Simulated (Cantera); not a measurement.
A Cantera script and what it prints.

```python
import numpy as np
import cantera as ct

gas_names = [...]  # 151 gases of nasa_gas.yaml made of C, H, N, O, Si
cond_names = """
    C(gr) C6H6(L) C7H8(L) C8H18(L),n-octa H2O(s) H2O(L) Si(cr) Si(L) SiC(b) SiO2(Lqz) SiO2(hqz) SiO2(L)
    Si2N2O(s) Si3N4(a)
""".split()


# ... load() reads the species with a 1 bar reference pressure and builds the phases ...
atoms = {
    'SiC': {'Si': 1, 'C': 1},
    'H2O': {'H': 2, 'O': 1},
    'N2': {'N': 2},
}
top_T = {'C(gr)': 4500, 'SiC(b)': 3050, 'Si2N2O(s)': 2100, 'Si3N4(a)': 2400}  # K; cautious upper limits of use, not melting points


# ... equilibrate(T, P, feed) seeds the gas with the atoms and calls Mixture.equilibrate('TP', solver="vcs", rtol=1e-11, max_steps=5000) ...
results = []
P = 60000  # Pa
for T in [1150, 1225, 1300, 1375, 1450, 1525, 1600, 1675, 1750, 1825, 1900]:
    for m in [0.0036, 0.0075, 0.016, 0.034, 0.072, 0.15, 0.32, 0.68, 1.4, 3.1]:
        feed = {'SiC': 1, 'H2O': m, 'N2': 26}  # mol
        mix = equilibrate(T, P, feed)
        results.append((T, P, feed, dict(zip(mix.species_names, mix.species_moles))))

for T, P, feed, n in results:
    print(f"{T:7g} {feed['H2O']:10.4g}  " + (" + ".join(c for c in cond_names if n.get(c, 0) > 1e-12) or "gas only"))
```

Output:

```
   1150     0.0036  C(gr) + Si2N2O(s) + Si3N4(a)
   1150     0.0075  C(gr) + Si2N2O(s) + Si3N4(a)
   1150      0.016  C(gr) + Si2N2O(s) + Si3N4(a)
   1150      0.034  C(gr) + Si2N2O(s) + Si3N4(a)
   1150      0.072  C(gr) + Si2N2O(s) + Si3N4(a)
   1150       0.15  C(gr) + Si2N2O(s) + Si3N4(a)
   1150       0.32  C(gr) + Si2N2O(s) + Si3N4(a)
   1150       0.68  C(gr) + Si2N2O(s)
   1150        1.4  C(gr) + SiO2(hqz) + Si2N2O(s)
   1150        3.1  SiO2(hqz)
   1225     0.0036  C(gr) + Si2N2O(s) + Si3N4(a)
   1225     0.0075  C(gr) + Si2N2O(s) + Si3N4(a)
   1225      0.016  C(gr) + Si2N2O(s) + Si3N4(a)
   1225      0.034  C(gr) + Si2N2O(s) + Si3N4(a)
   1225      0.072  C(gr) + Si2N2O(s) + Si3N4(a)
   1225       0.15  C(gr) + Si2N2O(s) + Si3N4(a)
   1225       0.32  C(gr) + Si2N2O(s) + Si3N4(a)
   1225       0.68  C(gr) + Si2N2O(s)
   1225        1.4  C(gr) + SiO2(hqz) + Si2N2O(s)
   1225        3.1  SiO2(hqz)
   1300     0.0036  C(gr) + Si2N2O(s) + Si3N4(a)
   1300     0.0075  C(gr) + Si2N2O(s) + Si3N4(a)
   1300      0.016  C(gr) + Si2N2O(s) + Si3N4(a)
   1300      0.034  C(gr) + Si2N2O(s) + Si3N4(a)
   1300      0.072  C(gr) + Si2N2O(s) + Si3N4(a)
   1300       0.15  C(gr) + Si2N2O(s) + Si3N4(a)
   1300       0.32  C(gr) + Si2N2O(s) + Si3N4(a)
   1300       0.68  C(gr) + Si2N2O(s)
   1300        1.4  C(gr) + Si2N2O(s)
   1300        3.1  SiO2(hqz)
   1375     0.0036  C(gr) + Si2N2O(s) + Si3N4(a)
   1375     0.0075  C(gr) + Si2N2O(s) + Si3N4(a)
   1375      0.016  C(gr) + Si2N2O(s) + Si3N4(a)
   1375      0.034  C(gr) + Si2N2O(s) + Si3N4(a)
   1375      0.072  C(gr) + Si2N2O(s) + Si3N4(a)
   1375       0.15  C(gr) + Si2N2O(s) + Si3N4(a)
   1375       0.32  C(gr) + Si2N2O(s) + Si3N4(a)
   1375       0.68  C(gr) + Si2N2O(s)
   1375        1.4  C(gr) + Si2N2O(s)
   1375        3.1  SiO2(hqz)
   1450     0.0036  C(gr) + Si2N2O(s) + Si3N4(a)
   1450     0.0075  C(gr) + Si2N2O(s) + Si3N4(a)
   1450      0.016  C(gr) + Si2N2O(s) + Si3N4(a)
   1450      0.034  C(gr) + Si2N2O(s) + Si3N4(a)
   1450      0.072  C(gr) + Si2N2O(s) + Si3N4(a)
   1450       0.15  C(gr) + Si2N2O(s) + Si3N4(a)
   1450       0.32  C(gr) + Si2N2O(s) + Si3N4(a)
   1450       0.68  C(gr) + Si2N2O(s)
   1450        1.4  C(gr) + Si2N2O(s)
   1450        3.1  SiO2(hqz)
   1525     0.0036  C(gr) + Si3N4(a)
   1525     0.0075  C(gr) + Si2N2O(s) + Si3N4(a)
   1525      0.016  C(gr) + Si2N2O(s) + Si3N4(a)
   1525      0.034  C(gr) + Si2N2O(s) + Si3N4(a)
   1525      0.072  C(gr) + Si2N2O(s) + Si3N4(a)
   1525       0.15  C(gr) + Si2N2O(s) + Si3N4(a)
   1525       0.32  C(gr) + Si2N2O(s) + Si3N4(a)
   1525       0.68  C(gr) + Si2N2O(s)
   1525        1.4  C(gr) + Si2N2O(s)
   1525        3.1  SiO2(hqz)
   1600     0.0036  C(gr) + Si3N4(a)
   1600     0.0075  C(gr) + Si3N4(a)
   1600      0.016  C(gr) + Si3N4(a)
   1600      0.034  C(gr) + Si2N2O(s) + Si3N4(a)
   1600      0.072  C(gr) + Si2N2O(s) + Si3N4(a)
   1600       0.15  C(gr) + Si2N2O(s) + Si3N4(a)
   1600       0.32  C(gr) + Si2N2O(s) + Si3N4(a)
   1600       0.68  C(gr) + Si2N2O(s)
   1600        1.4  C(gr) + Si2N2O(s)
   1600        3.1  SiO2(hqz)
   1675     0.0036  SiC(b) + Si3N4(a)
   1675     0.0075  SiC(b) + Si3N4(a)
   1675      0.016  SiC(b) + Si3N4(a)
   1675      0.034  SiC(b) + Si3N4(a)
   1675      0.072  SiC(b) + Si2N2O(s) + Si3N4(a)
   1675       0.15  C(gr) + SiC(b) + Si2N2O(s)
   1675       0.32  C(gr) + SiC(b) + Si2N2O(s)
   1675       0.68  C(gr) + Si2N2O(s)
   1675        1.4  C(gr) + Si2N2O(s)
   1675        3.1  SiO2(hqz)
   1750     0.0036  SiC(b) + Si3N4(a)
   1750     0.0075  SiC(b) + Si3N4(a)
   1750      0.016  SiC(b) + Si3N4(a)
   1750      0.034  SiC(b) + Si3N4(a)
   1750      0.072  SiC(b) + Si3N4(a)
   1750       0.15  SiC(b) + Si2N2O(s)
   1750       0.32  SiC(b) + Si2N2O(s)
   1750       0.68  SiC(b) + Si2N2O(s)
   1750        1.4  C(gr) + Si2N2O(s)
   1750        3.1  SiO2(L)
   1825     0.0036  SiC(b) + Si3N4(a)
   1825     0.0075  SiC(b) + Si3N4(a)
   1825      0.016  SiC(b) + Si3N4(a)
   1825      0.034  SiC(b) + Si3N4(a)
   1825      0.072  SiC(b) + Si3N4(a)
   1825       0.15  SiC(b) + Si2N2O(s) + Si3N4(a)
   1825       0.32  SiC(b) + Si2N2O(s)
   1825       0.68  SiC(b) + Si2N2O(s)
   1825        1.4  SiC(b) + Si2N2O(s)
   1825        3.1  SiO2(L)
   1900     0.0036  SiC(b) + Si3N4(a)
   1900     0.0075  SiC(b) + Si3N4(a)
   1900      0.016  SiC(b) + Si3N4(a)
   1900      0.034  SiC(b) + Si3N4(a)
   1900      0.072  SiC(b) + Si3N4(a)
   1900       0.15  SiC(b) + Si3N4(a)
   1900       0.32  SiC(b) + Si2N2O(s)
   1900       0.68  SiC(b) + Si2N2O(s)
   1900        1.4  SiC(b) + Si2N2O(s)
   1900        3.1  SiO2(L)
```

Method: chemical equilibrium by Gibbs-energy minimisation in Cantera with the NASA 1993 tables (ideal gas, pure condensed phases). N2 is the only nitrogen source here; it is nearly inert below about 1500 K, so the nitride shown seldom forms there in practice. Mutual solubility and eutectic melting of coexisting phases are not modelled. The tables hold silica as quartz up to 1696 K and as liquid above; real silica turns to tridymite and cristobalite and melts near 1996 K. Gases not in the tables: Si(OH)4.
